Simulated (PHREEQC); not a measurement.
3.3 g of hydrous ferric oxide (600 m²/g; 0.2 weak and 0.005 strong sites per Fe, Dzombak-Morel constants, diffuse double layer) in 1 kg of water with 0.001 mol/kgw of an inert sodium salt and 1.3e-05 mol CaCl2, 0.00013 mol CdCl2 and 0.0096 mol Ag2SO4, at 25 °C; the pH is set by adding NaOH or the inert anion's acid. O2 is buffered at 0.21 atm. No CO2 enters from the air. Precipitation was switched off in this run.

Base run: PHREEQC, ion-association model, wateq4f.dat. Each further column changes one thing. The table gives S sorbed (%).

| pH | base | no electrostatic term (-no_edl) | background salt from 0.001 to 0.0001 mol/kgw | oxide from 3.3 to 16 g/kgw | 0.00089 mol/kgw BaCl2 added |
|---|---|---|---|---|---|
| 3 | 36.6 | 0.9 | [?] | 100.0 | 36.6 |
| 4.12 | 36.4 | 1.0 | 36.4 | [?] | 36.3 |
| 4.88 | 34.5 | 1.0 | 34.6 | 99.6 | 34.5 |
| 6 | 25.0 | 1.0 | [?] | [?] | 25.0 |
| 7.12 | 7.2 | 1.1 | 7.2 | 36.3 | 7.3 |
| 7.88 | 0.8 | 0.4 | 0.8 | 7.6 | 0.9 |
| 9 | 0.0 | 0.0 | 0.0 | 0.2 | 0.0 |

What belongs in the gaps?


- 3, background salt from 0.001 to 0.0001 mol/kgw: 36.7
- 4.12, oxide from 3.3 to 16 g/kgw: 99.9
- 6, background salt from 0.001 to 0.0001 mol/kgw: 25.1
- 6, oxide from 3.3 to 16 g/kgw: 89.3

In at least one series the solution becomes supersaturated in solids that the run did not let form, among them Cerargyrite, Ag2O. The oxide is taken as insoluble; below pH 4 it would dissolve.
